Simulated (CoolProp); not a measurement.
A single-stage vapour-compression cycle with the fluid: evaporating at 295.15 K (dew point), condensing at 363.15 K (bubble point), superheat 10 K, subcooling 8 K, compressor efficiency 0.75, no pressure losses. The same conditions are run with several fluids, on thermodynamics alone (safety and materials aside).

Values from CoolProp's reference Helmholtz-energy equation of state of each fluid (isobutene: Lemmon 2005; CF3OCH3 (HFE-143m): Akasaka 2012; R142b: Lemmon 2006; n-pentane: Thol 2019; dimethyl ether: Wu 2011; R152A: Outcalt 1996).

```tsv
fluid	cooling COP	pressure ratio	discharge temperature (K)	refrigerating effect (kJ/kg)	volumetric capacity (kJ/m³)
isobutene	2.38	5.41	376.7	226	1500
CF3OCH3 (HFE-143m)	2.01	5.18	380.9	94.5	2240
R142b	2.38	5.53	383.6	129	1700
n-pentane	2.49	7.71	365.5	238	426
dimethyl ether	2.37	5.03	396.6	264	2870
R152A	2.27	5.28	399.0	177	2830
```
